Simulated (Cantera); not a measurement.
**Adiabatic ignition**

An adiabatic, constant-pressure homogeneous reactor starts with 8.66 % C₂H₄, 20.0 % O₂, 70.0 % N₂, 1.39 % H₂, equivalence ratio 1.3, at 1525 K and 760 Torr.

Detailed kinetics in Cantera: GRI-Mech 3.0 (53 species, 325 reactions). GRI-Mech 3.0 was tuned for natural gas; its chemistry of ethylene as a main component is partial and can be far from experiment.

```tsv
t (s)	T (K)	x C₂H₄	x O₂	x OH	x HCN	x CH₂CO
6.00e-6	1525	0.0866	0.200	2.91e-7	<1e-12	2.50e-6
1.34e-5	1527	0.0857	0.199	4.61e-5	1.90e-12	0.000323
2.98e-5	2706	<1e-12	0.0147	0.0226	1.75e-6	2.91e-11
6.64e-5	2767	<1e-12	0.0121	0.0224	8.21e-10	<1e-12
0.000148	2841	<1e-12	0.0106	0.0217	2.17e-9	<1e-12
0.000329	2893	<1e-12	0.00928	0.0207	5.59e-9	<1e-12
0.000734	2899	<1e-12	0.00853	0.0200	9.65e-9	<1e-12
0.00164	2896	<1e-12	0.00815	0.0196	1.21e-8	<1e-12
0.00364	2896	<1e-12	0.00809	0.0195	1.25e-8	<1e-12
0.00812	2896	<1e-12	0.00809	0.0195	1.26e-8	<1e-12
0.0181	2896	<1e-12	0.00809	0.0195	1.26e-8	<1e-12
0.0403	2896	<1e-12	0.00809	0.0195	1.26e-8	<1e-12
0.0898	2896	<1e-12	0.00809	0.0195	1.26e-8	<1e-12
0.200	2896	<1e-12	0.00809	0.0195	1.26e-8	<1e-12
```
x: mole fraction; the columns are a selection and need not sum to one.

The time of steepest temperature rise comes out as 24.1 µs and the temperature at 0.200 s is 2896 K. The equilibrium temperature is 2896 K and the x(C₂H₄) at 0.200 s is <1e-12 (gas-phase equilibrium <1e-12). The x(O₂) at 0.200 s is 0.00809 (gas-phase equilibrium 0.00809) and the x(OH) at 0.200 s is 0.0195 (gas-phase equilibrium 0.0195).
